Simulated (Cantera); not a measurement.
# Adiabatic ignition

An adiabatic, constant-volume homogeneous reactor starts with 2.64 % C2H4, 11.3 % O2, 86.0 % N2, equivalence ratio 0.70, at 1198 K and 9.87 atm.

Detailed kinetics in Cantera: GRI-Mech 3.0 (53 species, 325 reactions). GRI-Mech 3.0 was tuned for natural gas; its chemistry of ethylene as a main component is partial and can be far from experiment.

```tsv
t (s)	T (K)	P (bar)	x C2H4	x O2	x CH2	x CH2CO	x H2
2.00e-6	1198	10.0	0.0264	0.113	<1e-12	<1e-12	1.04e-9
5.52e-6	1198	10.0	0.0264	0.113	<1e-12	2.46e-12	2.87e-9
1.53e-5	1198	10.0	0.0264	0.113	<1e-12	8.50e-12	7.93e-9
4.21e-5	1198	10.0	0.0264	0.113	<1e-12	3.18e-11	2.19e-8
0.000116	1198	10.0	0.0264	0.113	<1e-12	1.54e-10	6.05e-8
0.000321	1198	10.00	0.0264	0.113	<1e-12	1.25e-9	1.67e-7
0.000887	1198	10.00	0.0264	0.113	<1e-12	6.13e-8	4.75e-7
0.00245	2368	19.8	<1e-12	0.0336	<1e-12	<1e-12	0.000193
0.00676	2362	19.7	<1e-12	0.0325	<1e-12	<1e-12	0.000190
0.0187	2354	19.7	<1e-12	0.0311	<1e-12	<1e-12	0.000187
0.0516	2351	19.7	<1e-12	0.0306	<1e-12	<1e-12	0.000185
0.142	2351	19.7	<1e-12	0.0306	<1e-12	<1e-12	0.000185
0.393	2351	19.7	<1e-12	0.0306	<1e-12	<1e-12	0.000185
1.09	2351	19.7	<1e-12	0.0306	<1e-12	<1e-12	0.000185
3.00	2351	19.7	<1e-12	0.0306	<1e-12	<1e-12	0.000185
```
x: mole fraction; the columns are a selection and need not sum to one.

```json
{
  "time_of_steepest_temperature_rise": "1.40 ms",
  "temperature at 3.00 s": "2351 K",
  "equilibrium_temperature": "2351 K",
  "x(C2H4) at 3.00 s": "<1e-12 (gas-phase equilibrium <1e-12)",
  "x(O2) at 3.00 s": "0.0306 (gas-phase equilibrium 0.0306)",
  "x(CH2) at 3.00 s": "<1e-12 (gas-phase equilibrium <1e-12)"
}
```
